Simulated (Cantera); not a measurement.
An isothermal, constant-pressure homogeneous reactor starts with C₂H₆ : O₂ : N₂ = 0.0029 : 0.0066 : 1 (molar parts), at 1250 K and 101000 Pa.

Cantera simulation using GRI-Mech 3.0 (53 species, 325 reactions); the numbers are that mechanism's predictions, not measurements.

x: mole fraction; the columns are a selection and need not sum to one.

| t (s) | x C₂H₆ | x O₂ | x H₂ | x N₂O | x HCN |
|---|---|---|---|---|---|
| 0.000100 | 0.00287 | 0.00654 | 1.41e-7 | <1e-12 | <1e-12 |
| 0.000256 | 0.00287 | 0.00654 | 3.09e-6 | 1.48e-12 | <1e-12 |
| 0.000654 | 0.00273 | 0.00651 | 9.30e-5 | 5.43e-11 | 3.83e-12 |
| 0.00167 | 0.00176 | 0.00627 | 0.000801 | 4.70e-10 | 4.19e-10 |
| 0.00428 | … | … | … | … | … |
| 0.0109 | 1.05e-5 | 0.00167 | 0.00303 | 8.06e-9 | 2.15e-7 |
| 0.0280 | … | … | 0.00249 | … | … |
| 0.0715 | 4.35e-7 | 9.88e-5 | 0.00234 | 7.56e-9 | 4.92e-7 |
| 0.183 | 2.01e-7 | 3.84e-5 | 0.00236 | 4.51e-9 | 4.91e-7 |
| 0.468 | 8.27e-8 | 1.54e-5 | 0.00241 | 2.31e-9 | 4.90e-7 |
| 1.20 | 2.98e-8 | 6.03e-6 | 0.00248 | 8.88e-10 | 4.89e-7 |
| 3.06 | 9.12e-9 | 2.27e-6 | 0.00255 | 2.09e-10 | 4.89e-7 |
| 7.82 | 2.53e-9 | 7.91e-7 | 0.00262 | 4.25e-11 | 4.88e-7 |
| 20.0 | 9.06e-10 | 2.10e-7 | 0.00270 | 1.64e-11 | 4.88e-7 |

Question: What belongs in the gaps?

Answer: 
- 0.00428, x C₂H₆: 0.000165
- 0.00428, x O₂: 0.00462
- 0.00428, x H₂: 0.00252
- 0.00428, x N₂O: 2.60e-9
- 0.00428, x HCN: 1.84e-8
- 0.0280, x C₂H₆: 1.07e-6
- 0.0280, x O₂: 0.000375
- 0.0280, x N₂O: 1.13e-8
- 0.0280, x HCN: 4.52e-7
